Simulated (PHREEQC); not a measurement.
PHREEQC input (ion-association model, wateq4f.dat):

```
SOLUTION 1
  temp 20
  units mol/kgw
  pH 7 charge
  N(5) 0.001
  Cl 0.0432
  Mg 0.0216
END
```

Output (species under 1e-10 mol/kgw left out):

```
Initial solution 1.

-----------------------------Solution composition------------------------------

	Elements           Molality       Moles

	Cl                4.320e-02   4.320e-02
	Mg                2.160e-02   2.160e-02
	N(5)              1.000e-03   1.000e-03

----------------------------Description of solution----------------------------

                                       pH  =   3.074      Charge balance
                                       pe  =   4.000
                        Activity of water  =   0.999
                 Ionic strength (mol/kgw)  =   6.580e-02
                       Mass of water (kg)  =   1.000e+00
                 Total alkalinity (eq/kg)  =  -1.000e-03
                       Temperature (°C)  =  20.00
                  Electrical balance (eq)  =  -4.516e-17
 Percent error, 100*(Cat-|An|)/(Cat+|An|)  =  -0.00
                               Iterations  =   6
                                  Total H  = 1.110134e+02
                                  Total O  = 5.550922e+01

----------------------------Distribution of species----------------------------

                                               Log       Log       Log    mole V
   Species          Molality    Activity  Molality  Activity     Gamma  cm³/mol

   H+              1.000e-03   8.436e-04    -3.000    -3.074    -0.074      0.00
   H2O             5.551e+01   9.989e-01     1.744    -0.000     0.000     18.05
Cl            4.320e-02
   Cl-             4.320e-02   3.437e-02    -1.365    -1.464    -0.099     (0)
Mg            2.160e-02
   Mg+2            2.160e-02   9.834e-03    -1.666    -2.007    -0.342     (0)
N(5)          1.000e-03
   NO3-            1.000e-03   7.878e-04    -3.000    -3.104    -0.104     (0)

------------------------------Saturation indices-------------------------------

  Phase               SI** log IAP   log K(293 K,   1 atm)

  Brucite         -13.04      4.14   17.18  Mg(OH)2
  H2(g)           -14.15    -17.28   -3.13  H2
  H2O(g)           -1.64     -0.00    1.64  H2O
  O2(g)           -56.62    -59.47   -2.85  O2

**For a gas, SI = log10(fugacity). Fugacity = pressure * phi / 1 atm.
  For ideal gases, phi = 1.
```

No solid was allowed to form. Species that the database lacks are ignored. Rows of some solids may be left out of the saturation table. The pe isn't typed and stays at its default of 4, so the indices of metals, sulfur and redox gases mean little.
